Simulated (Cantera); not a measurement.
An isothermal, constant-pressure homogeneous reactor starts with 42.4 % CH₄, 55.1 % H₂O, 2.46 % N₂, at 1975 K and 100.0 Torr.

Model: GRI-Mech 3.0 (53 species, 325 reactions), integrated in Cantera.

One state of this run: x CH₄ = 0.0162; x H₂O = 0.326; x H₂O₂ = 7.58e-11; x OH = 0.000156; x O = 2.19e-7; x CH₂O = 1.14e-5; x CO = 0.0409. x: mole fraction; the columns are a selection and need not sum to one.

Question: Which value of t (s) does it belong to?
A) 0.00658
B) 0.199
C) 0.000679
D) 0.0638

Answer: A, 0.00658
